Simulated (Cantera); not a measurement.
Feed: 1 mol SiO2, 3.9 mol C, a varied amount of N2, held at 1 atm.

Cantera equilibrium calculation (NASA polynomials, part measured and part estimated; ideal gas, pure solids and liquids). Candidate condensed phases: C, Si, SiC, SiO2, Si2N2O, Si3N4; 34 gas species. Mutual solubility and eutectic melting of coexisting phases are not modelled. Kinetics and transport are ignored.

Stable condensed phases, one row left out:

```
T in K \ n(N2) in mol
         2.3 2.7 3.2 3.8 4.4 5.2 6.2 7.2 8.5  10
   1975    A   A   A   A   A   A   A   A   A   A
   1950    A   A   A   A   A   A   A   A   A   A
   1925    A   A   A   A   A   A   A   A   A   A
   1875    B   B   B   B   B   B   B   B   B   C
   1850    B   B   B   B   B   B   B   B   B   B
   1825    B   B   B   B   B   B   B   B   B   B
   1800    B   B   B   B   B   B   B   B   B   B
   1775    B   B   B   B   B   B   B   B   B   B
   1750    B   B   B   B   B   B   B   B   B   B
   1725    B   B   B   B   B   B   B   B   B   B
   1700    B   B   B   B   B   B   B   B   B   B
   1675    B   B   B   B   B   B   B   B   B   B
   1650    B   B   B   B   B   B   B   B   B   B
```

A: C + SiC; B: C + Si2N2O; C: C + SiC + Si2N2O.

Task: Give the row for 1900 K.

Result: 2.3: C + Si2N2O; 2.7: C + Si2N2O; 3.2: C + Si2N2O; 3.8: C + SiC + Si2N2O; 4.4: C + SiC; 5.2: C + SiC; 6.2: C + SiC; 7.2: C + SiC; 8.5: C + SiC; 10: C + SiC.
